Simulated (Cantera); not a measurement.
Feed: 1 mol C2H4, 0.046 mol CO2, at 775 °C and 1.00 Torr.

Cantera equilibrium calculation (NASA polynomials, part measured and part estimated; ideal gas, pure solids and liquids). Candidate condensed phases: C, C6H6, C7H8, C8H18, H2O; 110 gas species. Equilibrium is a limit: real reactors are often held back by kinetics, nucleation or transport.

Base state: H2 0.956, CO 0.0440, CH4 7.11e-5, H2O 1.05e-5 (mole fractions); condensed: C(graphite).

What changes in the equilibrium state with this change: temperature from 775 °C to 527 °C?


| species | before | after |
|---|---|---|
| H2 | 0.956 | 0.954 |
| CO | 0.0440 | 0.0424 |
| CH4 | 7.11e-5 | 0.00163 |
| CO2 | 5.72e-7 | 0.000236 |
| H2O | 1.05e-5 | 0.00126 |
| C(graphite), mol | 1.95 | 1.95 |

What changes in the equilibrium state with this change: C2H4 replaced by acetone?


```csv
species,before,after
H2,0.956,0.733
CO,0.0440,0.267
H2O,1.05e-5,4.88e-5
CO2,5.72e-7,2.11e-5
CH4,7.11e-5,4.18e-5
"C(graphite), mol",1.95,1.95
```
The feed counts by its element totals alone.
